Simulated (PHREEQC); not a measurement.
Predominance of Al at 25 °C: total Al 8e-06 mol/kgw, in an inert sodium salt; pH is set by adding NaOH or an inert acid, and the ionic strength runs from 0.10 to 0.63 mol/kgw over the map. No CO2 enters from the air. The second axis is log10 of total S(6) in mol/kgw; Al is present as Al, under 0.21 atm of O2. Only these solids could form: Gibbsite, Basaluminite.  Each point names the form that holds most of the Al.

Model: ion-association model, wateq4f.dat, run in PHREEQC.

```
log total S(6) | pH from 1 to 9 in steps of 0.5
  -0.9 | c c c c c c c c c a a a a a a a d
  -1.4 | b c c c c c c c c a a a a a a a a
  -1.9 | b b c c c c c c a a a a a a a a a
  -2.4 | b b b b b b b b a a a a a a a a a
  -2.9 | b b b b b b b b a a a a a a a a a
  -3.4 | b b b b b b b b a a a a a a a a a
  -3.9 | b b b b b b b b a a a a a a a a a
  -4.4 | b b b b b b b b a a a a a a a a a
  -4.9 | b b b b b b b b a a a a a a a a a
  -5.4 | b b b b b b b b a a a a a a a a a
  -5.9 | b b b b b b b b a a a a a a a a a
  -6.4 | b b b b b b b b a a a a a a a a a
  -6.9 | b b b b b b b b a a a a a a a a a
```

Key: a = Gibbsite (solid), b = Al+3, c = AlSO4+, d = Al(OH)4-.

Phases and species missing from the database can't appear, and slow reactions may keep a real system off this map.
